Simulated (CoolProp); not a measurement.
The fluid at 298.15 K and 0.0889 MPa flows at 0.08 m/s in a round tube of 12.7 mm bore and 0.25 µm roughness, fully developed (64/Re and Nu = 3.66 if laminar; Colebrook and Gnielinski if turbulent). The same conditions are run with several fluids, on thermodynamics alone (safety and materials aside).

Model: reference Helmholtz-energy equation of state of each fluid (R245fa: Akasaka 2015; CHF3 (R23): Penoncello 2003; R410A: Lemmon 2003; R1234yf: Lemmon 2022; R143a: Lemmon and Jacobsen 2000), in CoolProp. Blends and air are pseudo-pure fits.

Task: Rank R245fa, CHF3 (R23), R410A, R1234yf, R143a by Reynolds number, highest first.

Result: R245fa (427), R1234yf (342), R143a (280), R410A (208), CHF3 (R23) (172)

```tsv
fluid	Darcy friction factor	pressure drop (Pa/m)	heat-transfer coefficient (W/(m² K))	mass flow (kg/h)
R245fa	0.150	0.188	4.53	0.181
CHF3 (R23)	0.372	0.237	3.92	0.0922
R410A	0.308	0.204	3.84	0.0961
R1234yf	0.187	0.197	3.99	0.152
R143a	0.229	0.176	4.29	0.112
```

Transport values come from each fluid's own correlations; those of R245fa, R1234yf, R143a are estimates that may be off by 10 % or more.
